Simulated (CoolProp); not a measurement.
Acetone at 473.19 K and 12.9 MPa is throttled through a valve to 8.86 MPa with no heat exchange. Each further row changes one setting.

Computed with CoolProp (reference Helmholtz-energy equation of state, Lemmon 2006). It is a short technical equation, of lower accuracy than the large ones.

```json
[
 {"case": "as stated", "temperature change (K)": "-0.9", "final density (kg/m³)": "567"},
 {"case": "outlet pressure 2.66 MPa", "temperature change (K)": "-4.4", "final density (kg/m³)": "528"},
 {"case": "outlet pressure 11.5 MPa", "temperature change (K)": "-0.3", "final density (kg/m³)": "579"}
]
```
